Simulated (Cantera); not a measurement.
Feed: 1 mol Si, 1.2 mol CO₂, a varied amount of N₂, at 3.20 mbar.

Cantera equilibrium calculation (NASA polynomials, part measured and part estimated; ideal gas, pure solids and liquids). Candidate condensed phases: C, Si, SiC, SiO₂, Si₂N₂O, Si₃N₄; 34 gas species. N₂ is the only nitrogen source here; it is nearly inert below about 1500 K, so the nitride shown seldom forms there in practice. Mutual solubility and eutectic melting of coexisting phases are not modelled. The tables hold silica as quartz up to 1696 K and as liquid above; real silica turns to tridymite and cristobalite and melts near 1996 K. Rates play no part.

### Question
What condenses at these points (T in °C, n(N₂) in mol): (1675, 280); (775, 230); (1375, 340); (1675, 340); (675, 190); (775, 160); (1575, 190)?

### Answer
| T (°C) | n(N₂) in mol | condensed phases | Si condensed (%) |
|---|---|---|---|
| 1675 | 280 | gas only | 0.0 |
| 775 | 230 | SiO₂ + Si₂N₂O | 100.0 |
| 1375 | 340 | SiO₂ | 19.6 |
| 1675 | 340 | gas only | 0.0 |
| 675 | 190 | C + SiO₂ + Si₂N₂O | 100.0 |
| 775 | 160 | SiO₂ + Si₂N₂O | 100.0 |
| 1575 | 190 | SiO₂ | 9.8 |
